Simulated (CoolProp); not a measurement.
A single-stage vapour-compression cycle with the fluid: evaporating at 196.15 K (dew point), condensing at 216.15 K (bubble point), superheat 10 K, subcooling 8 K, compressor efficiency 0.65, no pressure losses. The same conditions are run with several fluids, on thermodynamics alone (safety and materials aside).

Values from CoolProp's reference Helmholtz-energy equation of state of each fluid (CH2F2 (R32): Tillner-Roth 1997; R125: Lemmon 2005; hydrogen sulfide: Lemmon 2006; CHF3 (R23): Penoncello 2003; R143a: Lemmon and Jacobsen 2000; hydrogen chloride: Thol 2018).

```csv
fluid,cooling COP,pressure ratio,discharge temperature (K),refrigerating effect (kJ/kg),volumetric capacity (kJ/m³)
CH2F2 (R32),5.75,3.34,296.2,397,279
R125,6.15,3.36,249.0,172,232
hydrogen sulfide,5.74,2.99,303.6,552,443
CHF3 (R23),5.88,2.65,267.2,227,1300
R143a,6.07,3.24,256.8,238,228
hydrogen chloride,5.68,2.54,299.0,424,1460
```
